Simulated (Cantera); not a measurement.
A freely propagating, adiabatic, planar premixed flame of C₂H₆ : O₂ : N₂ = 1 : 3.18 : 12 (molar parts), equivalence ratio 1.1, unburnt at 500 K and 1.00 bar; mixture-averaged transport, grid criteria slope 0.08 and curve 0.16, no radiation.

Cantera simulation using GRI-Mech 3.0 (53 species, 325 reactions); the numbers are that mechanism's predictions, not measurements. Burning velocities carry a grid error of a few per cent, more on coarse grids.

x: mole fraction of selected species; z is measured from the peak of heat release.

```tsv
z (mm)	T (K)	u (m/s)	x C₂H₆	x O₂	x H₂O	x OH	x H₂	x CH₃
-0.927	500	1.01	0.0617	0.196	2.88e-5	<1e-8	0.00111	<1e-8
-0.618	502	1.02	0.0616	0.196	0.000388	<1e-8	0.00351	<1e-8
-0.464	509	1.03	0.0613	0.195	0.00144	<1e-8	0.00635	?
-0.309	562	1.15	0.0599	0.189	0.00817	3.91e-8	0.0122	?
-0.155	954	2.01	0.0441	0.153	0.0467	2.35e-5	0.0222	?
-0.0773	1385	2.99	0.0197	0.109	0.0849	0.000235	0.0273	0.00272
0	1788	3.94	0.00144	0.0604	0.122	0.00215	0.0280	0.00292
0.0773	1960	4.33	6.05e-6	0.0313	0.139	0.00610	0.0226	?
0.155	2006	4.41	<1e-8	0.0201	0.144	0.00834	0.0193	?
0.309	2048	4.48	<1e-8	0.0142	0.144	0.00919	0.0185	?
0.618	2101	4.57	<1e-8	0.0116	0.145	0.00903	0.0183	<1e-8
1.24	2165	4.69	<1e-8	0.00944	0.149	0.00837	0.0170	<1e-8
2.47	2235	4.82	<1e-8	0.00699	0.154	0.00726	0.0152	<1e-8
```

Question: Complete the blanks.

Answer: 
- -0.464, x CH₃: 1.83e-8
- -0.309, x CH₃: 6.37e-7
- -0.155, x CH₃: 0.000320
- 0.0773, x CH₃: 0.000314
- 0.155, x CH₃: 1.67e-5
- 0.309, x CH₃: 5.37e-8
